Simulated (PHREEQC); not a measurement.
PHREEQC input (ion-association model, phreeqc.dat):

```
SOLUTION 1
  temp 10
  units mg/L
  pH 3.28
  pe 11.6
  Na 1360
  K 248
  Ca 589
  Mg 8.12
  Cl 1390
  S(6) 2790 as SO4
  Cu(2) 5.3
  Pb 144
  Mn(2) 36.2
END
```

Output (species under 1e-12 mol/kgw left out):

```
Initial solution 1.

-----------------------------Solution composition------------------------------

	Elements           Molality       Moles

	Ca                1.479e-02   1.479e-02
	Cl                3.947e-02   3.947e-02
	Cu(2)             8.396e-05   8.396e-05
	K                 6.384e-03   6.384e-03
	Mg                3.362e-04   3.362e-04
	Mn(2)             6.633e-04   6.633e-04
	Na                5.955e-02   5.955e-02
	Pb                6.996e-04   6.996e-04
	S(6)              2.924e-02   2.924e-02

----------------------------Description of solution----------------------------

                                       pH  =   3.280
                                       pe  =  11.600
    Specific Conductance (µS/cm,  10°C)  = 5944
                        Density (g/cm³)  =   1.00551
                               Volume (L)  =   1.00110
                        Activity of water  =   0.998
                 Ionic strength (mol/kgw)  =   1.182e-01
                       Mass of water (kg)  =   1.000e+00
                 Total alkalinity (eq/kg)  =  -1.027e-03
                       Temperature (°C)  =  10.00
                  Electrical balance (eq)  =   2.174e-03
 Percent error, 100*(Cat-|An|)/(Cat+|An|)  =   1.27
                               Iterations  =   7
                                  Total H  = 1.110135e+02
                                  Total O  = 5.562316e+01

----------------------------Distribution of species----------------------------

                                               Log       Log       Log    mole V
   Species          Molality    Activity  Molality  Activity     Gamma  cm³/mol

   H+              6.385e-04   5.248e-04    -3.195    -3.280    -0.085      0.00
   OH-             7.421e-12   5.591e-12   -11.130   -11.252    -0.123     -4.63
   H2O             5.551e+01   9.975e-01     1.744    -0.001     0.000     18.02
Ca            1.479e-02
   Ca+2            1.020e-02   3.884e-03    -1.992    -2.411    -0.419    -17.79
   CaSO4           4.579e-03   4.705e-03    -2.339    -2.327     0.012      6.79
   CaHSO4+         1.733e-05   1.346e-05    -4.761    -4.871    -0.110     (0)
   CaOH+           1.577e-12   1.225e-12   -11.802   -11.912    -0.110     (0)
Cl            3.947e-02
   Cl-             3.934e-02   2.987e-02    -1.405    -1.525    -0.120     17.63
   PbCl+           8.510e-05   6.610e-05    -4.070    -4.180    -0.110      7.38
   MnCl+           2.803e-05   2.177e-05    -4.552    -4.662    -0.110     -7.98
   PbCl2           4.090e-06   4.203e-06    -5.388    -5.376     0.012     33.43
   CuCl+           1.027e-06   7.822e-07    -5.989    -6.107    -0.118      5.85
   MnCl2           2.763e-07   2.839e-07    -6.559    -6.547     0.012    109.25
   PbCl3-          1.165e-07   9.046e-08    -6.934    -7.044    -0.110     63.84
   CuCl2           1.029e-08   1.058e-08    -7.987    -7.976     0.012      8.95
   PbCl4-2         3.146e-09   1.145e-09    -8.502    -8.941    -0.439     99.16
   MnCl3-          3.007e-09   2.336e-09    -8.522    -8.632    -0.110     44.34
   CuCl3-          1.112e-12   8.473e-13   -11.954   -12.072    -0.118     (0)
Cu(2)         8.396e-05
   Cu+2            5.411e-05   2.108e-05    -4.267    -4.676    -0.409    -25.95
   CuSO4           2.881e-05   2.961e-05    -4.540    -4.529     0.012     10.72
   CuCl+           1.027e-06   7.822e-07    -5.989    -6.107    -0.118      5.85
   CuCl2           1.029e-08   1.058e-08    -7.987    -7.976     0.012      8.95
   CuOH+           5.261e-10   4.008e-10    -9.279    -9.397    -0.118     (0)
   Cu(OH)2         1.549e-12   1.592e-12   -11.810   -11.798     0.012     (0)
   CuCl3-          1.112e-12   8.473e-13   -11.954   -12.072    -0.118     (0)
K             6.384e-03
   K+              6.141e-03   4.646e-03    -2.212    -2.333    -0.121      8.63
   KSO4-           2.430e-04   1.901e-04    -3.614    -3.721    -0.107     33.79
Mg            3.362e-04
   Mg+2            2.297e-04   9.146e-05    -3.639    -4.039    -0.400    -20.60
   MgSO4           1.065e-04   1.095e-04    -3.972    -3.961     0.012      5.12
Mn(2)         6.633e-04
   Mn+2            4.592e-04   1.790e-04    -3.338    -3.747    -0.409    -18.50
   MnSO4           1.757e-04   1.806e-04    -3.755    -3.743     0.012     30.96
   MnCl+           2.803e-05   2.177e-05    -4.552    -4.662    -0.110     -7.98
   MnCl2           2.763e-07   2.839e-07    -6.559    -6.547     0.012    109.25
   MnCl3-          3.007e-09   2.336e-09    -8.522    -8.632    -0.110     44.34
   MnOH+           3.106e-12   2.413e-12   -11.508   -11.617    -0.110     (0)
Na            5.955e-02
   Na+             5.755e-02   4.491e-02    -1.240    -1.348    -0.108     -2.02
   NaSO4-          1.996e-03   1.562e-03    -2.700    -2.806    -0.107     16.63
Pb            6.996e-04
   PbSO4           3.452e-04   3.547e-04    -3.462    -3.450     0.012     (0)
   Pb+2            2.259e-04   8.223e-05    -3.646    -4.085    -0.439    -14.78
   PbCl+           8.510e-05   6.610e-05    -4.070    -4.180    -0.110      7.38
   Pb(SO4)2-2      3.922e-05   1.428e-05    -4.406    -4.845    -0.439     (0)
   PbCl2           4.090e-06   4.203e-06    -5.388    -5.376     0.012     33.43
   PbCl3-          1.165e-07   9.046e-08    -6.934    -7.044    -0.110     63.84
   PbOH+           3.924e-09   3.048e-09    -8.406    -8.516    -0.110     (0)
   PbCl4-2         3.146e-09   1.145e-09    -8.502    -8.941    -0.439     99.16
   Pb2OH+3         5.452e-11   5.611e-12   -10.263   -11.251    -0.987     (0)
S(6)          2.924e-02
   SO4-2           2.129e-02   7.670e-03    -1.672    -2.115    -0.443     12.76
   CaSO4           4.579e-03   4.705e-03    -2.339    -2.327     0.012      6.79
   NaSO4-          1.996e-03   1.562e-03    -2.700    -2.806    -0.107     16.63
   HSO4-           3.711e-04   2.882e-04    -3.431    -3.540    -0.110     39.15
   PbSO4           3.452e-04   3.547e-04    -3.462    -3.450     0.012     (0)
   KSO4-           2.430e-04   1.901e-04    -3.614    -3.721    -0.107     33.79
   MnSO4           1.757e-04   1.806e-04    -3.755    -3.743     0.012     30.96
   MgSO4           1.065e-04   1.095e-04    -3.972    -3.961     0.012      5.12
   Pb(SO4)2-2      3.922e-05   1.428e-05    -4.406    -4.845    -0.439     (0)
   CuSO4           2.881e-05   2.961e-05    -4.540    -4.529     0.012     10.72
   CaHSO4+         1.733e-05   1.346e-05    -4.761    -4.871    -0.110     (0)

------------------------------Saturation indices-------------------------------

  Phase               SI** log IAP   log K(283 K,   1 atm)

  Anglesite         1.67     -6.20   -7.87  PbSO4
  Gypsum            0.06     -4.53   -4.59  CaSO4:2H2O
  H2(g)           -29.79    -32.84   -3.05  H2
  H2O(g)           -1.91     -0.00    1.91  H2O
  Halite           -4.43     -2.87    1.56  NaCl
  Hausmannite     -26.74     38.19   64.94  Mn3O4
  Manganite        -7.65     17.69   25.34  MnOOH
  O2(g)           -29.03    -31.80   -2.77  O2
  Pb(OH)2          -6.22      2.47    8.69  Pb(OH)2
  Pyrochroite     -12.39      2.81   15.20  Mn(OH)2
  Pyrolusite      -11.34     32.57   43.91  MnO2:H2O
  Sylvite          -4.68     -3.86    0.82  KCl

**For a gas, SI = log10(fugacity). Fugacity = pressure * phi / 1 atm.
  For ideal gases, phi = 1.
```

No solid was allowed to form. The solution is supersaturated, for example in Anglesite, Gypsum, so a real one may precipitate; this is no full list. Complexes and solids missing from the database can't appear. Away from 25 °C the constants follow the database's enthalpies or fits; those with neither stay at their 25 °C values. Rows of some solids may be left out of the saturation table. Solids whose constants lack an enthalpy keep their 25 °C log K in the table.
